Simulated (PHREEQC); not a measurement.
Make-up at 20 °C: 3 mmol/kgw H2SO4, 87 mmol/kgw CaCl2, 0.032 mmol/kgw HCl and 0.29 mmol/kgw Na2SO4. Closed to the air; pH follows from the charge balance.

The numbers come from PHREEQC with the ion-association model, wateq4f.dat.

### Question
Give the saturation index SI = log(IAP/K) of Gypsum (CaSO4:2H2O), Halite (NaCl), before anything precipitates. Which could form?

### Answer
Gypsum -0.45; Halite -5.86. All of them are undersaturated. (pH 2.34.)
